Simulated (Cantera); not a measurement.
A freely propagating, adiabatic, planar premixed flame of C₂H₆ : O₂ : N₂ = 1 : 3.89 : 14.6 (molar parts), equivalence ratio 0.90, unburnt at 523 K and 0.510 bar; mixture-averaged transport, grid criteria slope 0.08 and curve 0.16, no radiation.

Cantera simulation using GRI-Mech 3.0 (53 species, 325 reactions); the numbers are that mechanism's predictions, not measurements. Burning velocities carry a grid error of a few per cent, more on coarse grids.

x: mole fraction of selected species; z is measured from the peak of heat release.

| z (mm) | T (K) | u (m/s) | x C₂H₆ | x O₂ | x H₂O₂ | x C₂H₄ | x C₂H₂ | x NO |
|---|---|---|---|---|---|---|---|---|
| -1.73 | 523 | 1.14 | 0.0513 | 0.199 | 3.53e-8 | 2.41e-7 | 1.15e-8 | <1e-8 |
| -1.15 | 525 | 1.15 | 0.0512 | 0.199 | 4.34e-7 | 4.00e-6 | 1.84e-7 | <1e-8 |
| -0.863 | 530 | 1.16 | 0.0510 | 0.198 | 1.87e-6 | 2.09e-5 | 9.44e-7 | <1e-8 |
| -0.575 | 571 | 1.26 | 0.0501 | 0.194 | 1.20e-5 | 0.000227 | 9.96e-6 | 5.61e-8 |
| -0.288 | 901 | 2.03 | 0.0382 | 0.165 | 4.34e-5 | 0.00264 | 0.000144 | 8.91e-7 |
| -0.144 | [?] | 2.99 | [?] | [?] | [?] | [?] | [?] | [?] |
| 0 | 1685 | 3.94 | 0.00151 | 0.0806 | 2.02e-6 | 0.00243 | 0.000678 | 5.27e-6 |
| 0.144 | 1833 | 4.29 | 7.39e-6 | 0.0540 | 2.82e-7 | 0.000151 | 0.000126 | 8.97e-6 |
| 0.288 | 1870 | 4.37 | <1e-8 | 0.0439 | 2.17e-7 | 3.08e-6 | 4.53e-6 | 1.16e-5 |
| 0.575 | 1911 | 4.44 | <1e-8 | 0.0377 | 1.94e-7 | <1e-8 | <1e-8 | 1.47e-5 |
| 1.15 | 1966 | 4.54 | <1e-8 | 0.0344 | [?] | <1e-8 | <1e-8 | [?] |
| 2.30 | 2037 | 4.68 | <1e-8 | 0.0320 | 1.20e-7 | <1e-8 | <1e-8 | 2.81e-5 |
| 4.60 | 2117 | 4.84 | <1e-8 | 0.0294 | 8.82e-8 | <1e-8 | <1e-8 | 4.50e-5 |

### Question
Fill in the missing entries.

### Answer

- -0.144, T (K): 1300
- -0.144, x C₂H₆: 0.0181
- -0.144, x O₂: 0.126
- -0.144, x H₂O₂: 3.04e-5
- -0.144, x C₂H₄: 0.00468
- -0.144, x C₂H₂: 0.000418
- -0.144, x NO: 2.46e-6
- 1.15, x H₂O₂: 1.58e-7
- 1.15, x NO: 1.94e-5
